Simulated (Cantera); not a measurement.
Feed: 1 mol C2H4, 0.18 mol O2, held at 2098 K and 69000 Pa.

Cantera equilibrium calculation (NASA polynomials, part measured and part estimated; ideal gas, pure solids and liquids). Kinetics and transport are ignored.

```csv
species,before,after
H2,0.843,0.684
CO,0.152,0.311
H,0.00340,0.00306
H2O,7.16e-6,1.19e-5
CH4,0.000163,0.000107
CH3,1.28e-5,9.35e-6
C2H2 (acetylene),0.00120,0.000977
"C(graphite), mol",1.63,1.63
```
Gas species are given as mole fractions.

Name the change that produced these shifts.
(A) O2 from 0.18 to 0.0078 mol
(B) C2H4 replaced by acetone
(C) O2 from 0.18 to 0.068 mol
(D) temperature from 2098 K to 1175 K

B, C2H4 replaced by acetone. The feed counts by its element totals alone
